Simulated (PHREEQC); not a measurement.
A made-up water analysis in mmol/kgw, 25 °C, pH 2.43, pe 9.6:

| constituent | mmol/kgw |
|---|---|
| Na | 4.92 |
| K | 1.47 |
| Ca | 1.49 |
| Mg | 3.26 |
| Cl | 6.27 |
| S(6) | 8.62 |
| Br | 0.0112 |
| Zn | 0.0363 |
| Ba | 0.017 |
| Cd | 0.069 |
| O(0) (counted as O atoms) | 0.00923 |
| Pb | 0.0124 |

Valence states are taken as typed.

Model: ion-association model, phreeqc.dat, run in PHREEQC.

Precipitation was switched off in this run.

Problem. What ionic strength does the model give?

Solution. ionic strength 0.0279 mol/kgw.

Problem. In which forms is K present?

Solution. K+ 98 %, KSO4- 2.1 % of the K.

Saturation is exceeded, for instance for Barite; the values hold only as long as no solid forms.
